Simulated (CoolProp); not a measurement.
The fluid at 293.15 K and 6.42 MPa is throttled through a valve to 3.11 MPa with no heat exchange. The same conditions are run with several fluids, on thermodynamics alone (safety and materials aside).

Computed with CoolProp (reference Helmholtz-energy equation of state of each fluid (carbonyl sulfide: Lemmon 2006; hexamethyldisiloxane (MM): Thol 2016; R1234yf: Lemmon 2022; ethanol: Schroeder 2014; cyclopropane: Polt 1992)). The equations of Platzer and Polt are older, rougher fits.

| fluid | temperature change (K) | final density (kg/m³) |
|---|---|---|
| carbonyl sulfide | +0.5 | 1010 |
| hexamethyldisiloxane (MM) | +1.4 | 768 |
| R1234yf | +0.4 | 1120 |
| ethanol | +1.2 | 791 |
| cyclopropane | +0.7 | 631 |
